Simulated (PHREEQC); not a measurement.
Part of a PHREEQC output (ion-association model, phreeqc.dat) (species under 1e-09 mol/kgw left out):

```
Initial solution 1.

-----------------------------Solution composition------------------------------

	Elements           Molality       Moles

	Cl                5.036e-02   5.036e-02
	Na                2.200e-01   2.200e-01
	S(-2)             1.100e-01   1.100e-01
	Zn                1.800e-04   1.800e-04

----------------------------Description of solution----------------------------

                                       pH  =  12.211      Charge balance
                                       pe  =   4.000
    Specific Conductance (µS/cm,  25°C)  = 21062
                        Density (g/cm³)  =   1.00566
                               Volume (L)  =   1.00517
                        Activity of water  =   0.993
                 Ionic strength (mol/kgw)  =   2.562e-01
                       Mass of water (kg)  =   1.000e+00
                 Total alkalinity (eq/kg)  =   1.700e-01
                       Temperature (°C)  =  25.00
                  Electrical balance (eq)  =  -6.747e-12
 Percent error, 100*(Cat-|An|)/(Cat+|An|)  =  -0.00
                               Iterations  =  10
                                  Total H  = 1.111100e+02
                                  Total O  = 5.553000e+01

----------------------------Distribution of species----------------------------

                                               Log       Log       Log    mole V
   Species          Molality    Activity  Molality  Activity     Gamma  cm³/mol

   OH-             2.379e-02   1.634e-02    -1.624    -1.787    -0.163     -3.38
   H2O             5.551e+01   9.931e-01     1.744    -0.003     0.000     18.07
Cl            5.036e-02
   Cl-             5.036e-02   3.511e-02    -1.298    -1.455    -0.157     18.51
Na            2.200e-01
   Na+             2.200e-01   1.620e-01    -0.658    -0.790    -0.133     -0.86
S(-2)         1.100e-01
   HS-             7.333e-02   5.036e-02    -1.135    -1.298    -0.163     21.05
   S-2             3.621e-02   9.886e-03    -1.441    -2.005    -0.564     (0)
   Zn(HS)3-        9.206e-05   6.790e-05    -4.036    -4.168    -0.132     (0)
   Zn(HS)2         8.793e-05   9.327e-05    -4.056    -4.030     0.026     (0)
   H2S             2.554e-07   2.710e-07    -6.593    -6.567     0.026     37.16
Zn            1.800e-04
   Zn(HS)3-        9.206e-05   6.790e-05    -4.036    -4.168    -0.132     (0)
   Zn(HS)2         8.793e-05   9.327e-05    -4.056    -4.030     0.026     (0)
   Zn(OH)3-        9.581e-09   7.066e-09    -8.019    -8.151    -0.132     (0)
   Zn(OH)4-2       6.108e-09   1.808e-09    -8.214    -8.743    -0.529     (0)
   Zn(OH)2         1.305e-09   1.385e-09    -8.884    -8.859     0.026     (0)

------------------------------Saturation indices-------------------------------

  Phase               SI** log IAP   log K(298 K,   1 atm)

  H2(g)           -32.47    -35.57   -3.10  H2
  H2O(g)           -1.51     -0.00    1.50  H2O
  H2S(g)           -5.52    -13.51   -7.99  H2S
  Halite           -3.81     -2.24    1.57  NaCl
  O2(g)           -18.35    -21.24   -2.89  O2
  Sphalerite        6.16     -5.46  -11.62  ZnS
  Sulfur           20.97     25.85    4.88  S
  Zn(OH)2(e)       -3.46      8.04   11.50  Zn(OH)2

**For a gas, SI = log10(fugacity). Fugacity = pressure * phi / 1 atm.
  For ideal gases, phi = 1.
```

### Question
What share of the Zn does its main species hold, and what mean charge does dissolved Zn carry?

### Answer
Zn(HS)3- holds 51 % of the Zn; over all its species the charge per Zn is -0.51.

No solid was allowed to form. Examples of supersaturated solids here: Sphalerite (slow to form). Others may be too. With this much S-2 the pH rests on the database's HS-/S-2 constant; if that pK is higher, the solution is more alkaline. The database's pK near 12.9 for HS-/S-2 is now thought far too low, so its S-2 is overstated. Rows of some solids may be left out of the saturation table. The pe isn't typed and stays at its default of 4, so the indices of metals, sulfur and redox gases mean little.
